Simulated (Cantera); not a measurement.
What does this Cantera script print?

```python
import numpy as np
import cantera as ct

gas_names = """
    C CCL CCL2 CCL3 CCL4 C2 C2CL2 C2CL4 C2CL6 C3 C4 C5 CL CL2 Si SiC SiC2 SiCL SiCL2 SiCL3 SiCL4 Si2
    Si2C Si3
""".split()
cond_names = """
    C(gr) Si(cr) Si(L) SiC(b)
""".split()


def load(file, names, dense=False):
    # The tables refer to 1 bar. Condensed volumes are neglected.
    table = {s.name: s for s in ct.Species.list_from_file(file)}
    out = []
    for n in names:
        d = dict(table[n].input_data)
        d["thermo"] = dict(d["thermo"], **{"reference-pressure": 1e5})
        if dense:
            d["equation-of-state"] = {"model": "constant-volume", "density": "1e6 g/cm^3"}
        out.append(ct.Species.from_dict(d))
    return out


gas = ct.Solution(thermo="ideal-gas", species=load("nasa_gas.yaml", gas_names))
cond = {s.name: ct.Solution(thermo="fixed-stoichiometry", species=[s], name=s.name)
        for s in load("nasa_condensed.yaml", cond_names, dense=True)}
atoms = {
    'CCl4': {'C': 1, 'CL': 4},
    'Si': {'Si': 1},
}
top_T = {'C(gr)': 4500, 'SiC(b)': 3050}  # K; cautious upper limits of use, not melting points


def equilibrate(T, P, feed):
    n = {}
    for name, mol in feed.items():
        for a, k in atoms[name].items():
            n[a] = n.get(a, 0.0) + k * mol
    gas.TPX = T, P, n
    mass = sum(n.values()) * gas.mean_molecular_weight
    gas.equilibrate("TP")
    valid = [c for c in cond.values() if c.min_temp <= T <= top_T.get(c.name, c.max_temp)]
    mix = ct.Mixture([(gas, mass / gas.mean_molecular_weight)] + [(c, 0.0) for c in valid])
    mix.T, mix.P = T, P
    mix.equilibrate("TP", solver="vcs", rtol=1e-11, max_steps=5000)
    return mix


results = []
T = 3275  # K
P = 16000  # Pa
for m in [0.022, 0.053, 0.084, 0.11, 0.15, 0.18, 0.21]:
    feed = {'CCl4': 1, 'Si': m}  # mol
    mix = equilibrate(T, P, feed)
    results.append((T, P, feed, dict(zip(mix.species_names, mix.species_moles))))

top = {s: max(r[3][s] / sum(r[3][g] for g in gas_names) for r in results) for s in gas_names}
cols = sorted((s for s in top if top[s] > 0.0001), key=lambda s: -top[s])[:6]
seen = [c for c in cond_names if any(r[3].get(c, 0) > 1e-12 for r in results)]
print("log10 of partial pressures in bar; condensed amounts in mol")
print(f"{'n(Si)':>10s}" + "".join(f"{s[:9]:>10s}" for s in cols + seen))
for T, P, feed, n in results:
    ng = sum(n[g] for g in gas_names)
    print(f"{feed['Si']:10.4g}" + "".join(f"{np.log10(max(n[s] / ng * P / 1e5, 1e-99)):10.3f}" for s in cols)
          + "".join(f"{n.get(c, 0):10.4g}" for c in seen))
```

Result:

```
log10 of partial pressures in bar; condensed amounts in mol
     n(Si)        CL        C3      SiC2        Si     SiCL2      SiCL     C(gr)
     0.022    -0.815    -2.344    -3.523    -3.658    -3.651    -4.003     0.564
     0.053    -0.818    -2.344    -3.140    -3.275    -3.275    -3.624    0.5406
     0.084    -0.821    -2.344    -2.939    -3.074    -3.081    -3.427     0.517
      0.11    -0.824    -2.344    -2.821    -2.956    -2.969    -3.312    0.4969
      0.15    -0.829    -2.344    -2.686    -2.821    -2.842    -3.180    0.4658
      0.18    -0.832    -2.344    -2.606    -2.741    -2.769    -3.104    0.4422
      0.21    -0.835    -2.344    -2.538    -2.673    -2.708    -3.040    0.4183
```

Equilibrium computed with Cantera from the NASA thermochemical tables; the gas is ideal and each condensed phase is pure. The tables' values for SiCl, CCl, SiCl3 are old estimates; treat these amounts as uncertain.
